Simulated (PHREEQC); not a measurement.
PHREEQC input (Pitzer model, pitzer.dat):

```
SOLUTION 1
  temp 25
  units mol/kgw
  pH 7 charge
  Br 2.6
  Mg 1.3
  Cl 0.63
  K 0.53
  Li 0.1
END
```

Output:

```
Initial solution 1.

-----------------------------Solution composition------------------------------

	Elements           Molality       Moles

	Br                2.600e+00   2.600e+00
	Cl                6.300e-01   6.300e-01
	K                 5.300e-01   5.300e-01
	Li                1.000e-01   1.000e-01
	Mg                1.300e+00   1.300e+00

----------------------------Description of solution----------------------------

                                       pH  =   5.391      Charge balance
                                       pe  =   4.000
    Specific Conductance (µS/cm,  25°C)  = 129865
                        Density (g/cm³)  =   1.20437
                               Volume (L)  =   1.06537
                        Activity of water  =   0.881
                 Ionic strength (mol/kgw)  =   4.530e+00
                       Mass of water (kg)  =   1.000e+00
                 Total alkalinity (eq/kg)  =   1.670e-14
                       Temperature (°C)  =  25.00
                  Electrical balance (eq)  =   1.691e-10
 Percent error, 100*(Cat-|An|)/(Cat+|An|)  =   0.00
                               Iterations  =  10
                         Gamma iterations  =   4
                      Osmotic coefficient  =   1.36492
                         Density of water  =   0.99704
                                  Total H  = 1.110124e+02
                                  Total O  = 5.550622e+01

----------------------------Distribution of species----------------------------

                                                    MacInnes  MacInnes
                                MacInnes       Log       Log       Log    mole V
   Species          Molality    Activity  Molality  Activity     Gamma  cm³/mol

   H+              1.242e-06   4.063e-06    -5.906    -5.391     0.515      0.00
   OH-             2.059e-08   2.194e-09    -7.686    -8.659    -0.972      2.81
   H2O             5.551e+01   8.808e-01     1.744    -0.055     0.000     18.07
Br            2.600e+00
   Br-             2.600e+00   1.968e+00     0.415     0.294    -0.121     26.06
Cl            6.300e-01
   Cl-             6.300e-01   3.685e-01    -0.201    -0.434    -0.233     19.86
K             5.300e-01
   K+              5.300e-01   4.738e-01    -0.276    -0.324    -0.049     11.48
Li            1.000e-01
   Li+             1.000e-01   2.106e-01    -1.000    -0.677     0.323      0.08
Mg            1.300e+00
   Mg+2            1.300e+00   2.270e+00     0.114     0.356     0.242    -18.42
   MgOH+           1.221e-06   7.639e-07    -5.913    -6.117    -0.204     (0)

------------------------------Saturation indices-------------------------------

  Phase               SI** log IAP   log K(298 K,   1 atm)

  Bischofite       -5.43     -0.84    4.59  MgCl2:6H2O
  Brucite          -6.08    -16.96  -10.88  Mg(OH)2
  Carnallite       -6.02     -1.60    4.42  KMgCl3:6H2O
  H2O(g)           -1.56     -0.06    1.50  H2O
  MgCl2_2H2O      -15.18     -0.62   14.56  MgCl2:2H2O
  MgCl2_4H2O       -7.71     -0.73    6.98  MgCl2:4H2O
  Sylvite          -1.66     -0.76    0.90  KCl

**For a gas, SI = log10(fugacity). Fugacity = pressure * phi / 1 atm.
  For ideal gases, phi = 1.
```

No solid was allowed to form. Complexes and solids missing from the database can't appear. Rows of some solids may be left out of the saturation table. The pe isn't typed and stays at its default of 4, so the indices of metals, sulfur and redox gases mean little.
